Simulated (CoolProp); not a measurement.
A single-stage vapour-compression cycle with the fluid: evaporating at 289.15 K (dew point), condensing at 315.15 K (bubble point), superheat 2 K, subcooling 5 K, compressor efficiency 0.65, no pressure losses. The same conditions are run with several fluids, on thermodynamics alone (safety and materials aside).

Computed with CoolProp (reference Helmholtz-energy equation of state of each fluid (R1234yf: Lemmon 2022; R1132(E): Akasaka 2024; isopentane: Lemmon 2006; neopentane: Lemmon 2006; tetrahydrofuran: Fiedler 2023; R407C: Lemmon 2003)). Blends and air are pseudo-pure fits.

Question: Rank R1234yf, R1132(E), isopentane, neopentane, tetrahydrofuran, R407C by cooling COP, highest first.

Answer: tetrahydrofuran (6.93), isopentane (6.77), neopentane (6.66), R1234yf (6.34), R1132(E) (6.10), R407C (5.14)

```
fluid            pressure ratio  discharge temperature (K)  refrigerating effect (kJ/kg)  volumetric capacity (kJ/m³)
---------------  --------------  -------------------------  ----------------------------  ---------------------------
R1234yf                    2.04                      321.1                           125                         3600
R1132(E)                   1.93                      334.8                           191                         8160
isopentane                 2.44                      320.2                           307                          625
neopentane                 2.24                      317.4                           265                         1060
tetrahydrofuran            3.03                      344.6                           418                          180
R407C                      2.36                      339.5                           163                         5350
```
